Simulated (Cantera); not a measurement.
# Stirred combustor or abatement burner

A perfectly stirred reactor is fed with CH4 : O2 : N2 = 1 : 4.55 : 17.1 (molar parts), equivalence ratio 0.44, at 0.260 bar; it is adiabatic with a 675 K inlet, and is followed from long to short residence time, starting on the burning branch (τ in s: 0.025, 0.014, 0.0077, 0.0043, 0.0024, 0.0013, 0.00074, 0.00041, 0.00023, 0.00013, 7.1e-05).

Computed with Cantera and GRI-Mech 3.0 (53 species, 325 reactions).

```
τ (s)    T (K)     x CH4   x O2   x CH2O      x O   x H2O2    x C2H6   x H2O
-------  -----  --------  -----  -------  -------  -------  --------  ------
0.025     1631   4.30e-5  0.112  4.97e-6  0.00145  1.18e-7  2.55e-10  0.0860
0.014     1616   6.31e-5  0.112  7.28e-6  0.00198  1.49e-7  4.08e-10  0.0853
0.0077    1597   9.58e-5  0.113  1.09e-5  0.00264  1.91e-7  7.18e-10  0.0845
0.0043    1572  0.000149  0.113  1.63e-5  0.00335  2.44e-7   1.40e-9  0.0836
0.0024    1540  0.000245  0.114  2.55e-5  0.00400  3.17e-7   3.24e-9  0.0824
0.0013    1498  0.000454  0.116  4.34e-5  0.00435  4.24e-7   1.06e-8  0.0810
0.00074   1447  0.000939  0.120  8.01e-5  0.00389  5.77e-7   5.29e-8  0.0791
0.00041    675    0.0442  0.201   <1e-12   <1e-12   <1e-12    <1e-12  <1e-12
0.00023    675    0.0442  0.201   <1e-12   <1e-12   <1e-12    <1e-12  <1e-12
0.00013    675    0.0442  0.201   <1e-12   <1e-12   <1e-12    <1e-12  <1e-12
7.1e-5     675    0.0442  0.201   <1e-12   <1e-12   <1e-12    <1e-12  <1e-12
```
x: mole fraction; the columns are a selection and need not sum to one.
